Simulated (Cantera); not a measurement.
A perfectly stirred reactor is fed with 0.971 % C2H6, 1.94 % O2, 97.1 % N2, equivalence ratio 1.8, at 6380 Torr; it is held at 925 K, and followed from long to short residence time.

Model: GRI-Mech 3.0 (53 species, 325 reactions), integrated in Cantera. The temperature is held fixed by assumption; the heat of reaction is taken as removed at once.

Question: Predict: x(C2H6) at τ = 4.50 s; x(O2) at τ = 4.50 s; x(CH2CO) at τ = 4.50 s; x(C2H6) at τ = 0.130 s; x(O2) at τ = 0.130 s; x(CH2CO) at τ = 0.130 s; x(HCO) at τ = 0.130 s.

Answer: 
```
Property                    Value
-----------------------  --------
x(C2H6) at τ = 4.50 s    0.000795
x(O2) at τ = 4.50 s      0.000287
x(CH2CO) at τ = 4.50 s    8.87e-5
x(C2H6) at τ = 0.130 s    0.00166
x(O2) at τ = 0.130 s      0.00614
x(CH2CO) at τ = 0.130 s  0.000274
x(HCO) at τ = 0.130 s     4.56e-9
```
